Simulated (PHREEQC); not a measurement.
BaCl2 is added in steps, without added water, to 1 kg of water holding 0.0028 mol/kgw Al2(SO4)3, at 64 °C. O2 is buffered at 0.21 atm. No CO2 enters from the air. Only these solids could form: Barite, Boehmite, Basaluminite.

Base run: PHREEQC, ion-association model, wateq4f.dat. Each further column changes one thing. The table gives Ba+2 (mol/kgw).

| BaCl2 added (mol) | base | diluted 10-fold with water | Al2(SO4)3 from 0.0028 to 0.0056 mol/kgw | Al2(SO4)3 from 0.0028 to 0.0042 mol/kgw | no solid may form |
|---|---|---|---|---|---|
| 0 | 0 | 0 | 0 | 0 | 0 |
| 0.002275 | 3.66e-7 | 0.00144 | 2.04e-7 | 2.52e-7 | 0.00152 |
| 0.004225 | 7.19e-7 | 0.00339 | 2.77e-7 | 3.83e-7 | 0.00299 |
| 0.0065 | 2.21e-6 | 0.00566 | 4.17e-7 | 6.85e-7 | 0.00483 |
| 0.008775 | 0.000389 | 0.00794 | 6.64e-7 | 1.41e-6 | 0.00676 |
| 0.01073 | 0.00233 | 0.00989 | 1.04e-6 | 3.46e-6 | 0.00847 |
| 0.013 | 0.00460 | 0.0122 | 2.01e-6 | 0.000418 | 0.0105 |

Constants without temperature data keep their 25 °C values here. In at least one series the solution becomes supersaturated in solids that the run did not let form, among them Barite, Boehmite.
